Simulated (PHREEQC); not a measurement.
Part of a PHREEQC output (ion-association model, wateq4f.dat) (species under 1e-09 mol/kgw left out):

```
Initial solution 1.

-----------------------------Solution composition------------------------------

	Elements           Molality       Moles

	Cs                1.100e-02   1.100e-02
	F                 1.100e-02   1.100e-02
	N(-3)             1.380e-04   1.380e-04
	P                 6.900e-05   6.900e-05
	S(6)              9.700e-04   9.700e-04

----------------------------Description of solution----------------------------

                                       pH  =   3.840      Charge balance
                                       pe  =   4.000
                        Activity of water  =   1.000
                 Ionic strength (mol/kgw)  =   1.226e-02
                       Mass of water (kg)  =   1.000e+00
                 Total alkalinity (eq/kg)  =  -1.871e-03
                       Temperature (°C)  =  20.00
                  Electrical balance (eq)  =  -2.216e-15
 Percent error, 100*(Cat-|An|)/(Cat+|An|)  =  -0.00
                               Iterations  =   7
                                  Total H  = 1.110150e+02
                                  Total O  = 5.551037e+01

----------------------------Distribution of species----------------------------

                                               Log       Log       Log    mole V
   Species          Molality    Activity  Molality  Activity     Gamma  cm³/mol

   H+              1.593e-04   1.445e-04    -3.798    -3.840    -0.042      0.00
   H2O             5.551e+01   9.996e-01     1.744    -0.000     0.000     18.05
Cs            1.100e-02
   Cs+             1.100e-02   9.837e-03    -1.959    -2.007    -0.049     (0)
F             1.100e-02
   F-              9.243e-03   8.243e-03    -2.034    -2.084    -0.050     (0)
   HF              1.630e-03   1.634e-03    -2.788    -2.787     0.001     (0)
   HF2-            5.558e-05   4.957e-05    -4.255    -4.305    -0.050     (0)
   H2F2            8.294e-06   8.317e-06    -5.081    -5.080     0.001     (0)
N(-3)         1.380e-04
   NH4+            1.369e-04   1.224e-04    -3.864    -3.912    -0.049     (0)
   NH4SO4-         1.090e-06   9.776e-07    -5.962    -6.010    -0.047     (0)
P             6.900e-05
   H2PO4-          6.775e-05   6.082e-05    -4.169    -4.216    -0.047     (0)
   H3PO4           1.214e-06   1.218e-06    -5.916    -5.914     0.001     (0)
   HPO4-2          3.930e-08   2.540e-08    -7.406    -7.595    -0.190     (0)
S(6)          9.700e-04
   SO4-2           9.602e-04   6.198e-04    -3.018    -3.208    -0.190     (0)
   HSO4-           8.743e-06   7.826e-06    -5.058    -5.106    -0.048     (0)
   NH4SO4-         1.090e-06   9.776e-07    -5.962    -6.010    -0.047     (0)

------------------------------Saturation indices-------------------------------

  Phase               SI** log IAP   log K(293 K,   1 atm)

  H2(g)           -15.68    -18.81   -3.13  H2
  H2O(g)           -1.64     -0.00    1.64  H2O
  NH3(g)          -11.34     -9.47    1.87  NH3
  O2(g)           -53.55    -56.40   -2.85  O2

**For a gas, SI = log10(fugacity). Fugacity = pressure * phi / 1 atm.
  For ideal gases, phi = 1.
```

**Question.** What share of the F does its main species hold, and what mean charge does dissolved F carry?

**Answer.** F- holds 84 % of the F; over all its species the charge per F is -0.85.

No solid was allowed to form. Complexes and solids missing from the database can't appear. H3PO4, which wateq4f.dat lacks, is added to it with the constant of phreeqc.dat. Rows of some solids may be left out of the saturation table. The pe isn't typed and stays at its default of 4, so the indices of metals, sulfur and redox gases mean little.
